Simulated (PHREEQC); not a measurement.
0.47 mol of Quartz (SiO2) reacts with 1 kg of water holding 0.00083 mol KCl at 80 °C by the database's rate law, with 1.5 m² per mol, salt factor 1. Oxygen is held at 0.21 atm. The system is closed to CO2. Solids allowed: Sylvite. Others were left out.

The numbers come from PHREEQC with the ion-association model, phreeqc.dat.

```tsv
time (s)	pH	dissolved Si (mol/kgw)	SI of Quartz
6250000	6.28	2.49e-5	-1.31
1.88e7	___	7.11e-5	-0.85
2.50e7	6.25	9.25e-5	-0.74
3.12e7	___	0.000113	-0.65
4.38e7	___	0.000151	-0.53
5.62e7	___	0.000185	-0.44
6.25e7	6.21	0.000200	-0.40
6.88e7	6.21	0.000216	-0.37
8.12e7	___	0.000243	-0.32
9.38e7	6.19	0.000269	-0.27
1.00e8	6.19	0.000280	-0.26
```

Task: Complete the blanks.

Result: 
- 1.88e7, pH: 6.26
- 3.12e7, pH: 6.24
- 4.38e7, pH: 6.23
- 5.62e7, pH: 6.22
- 8.12e7, pH: 6.20

Species that the database lacks are ignored. Constants without temperature data keep their 25 °C values here.
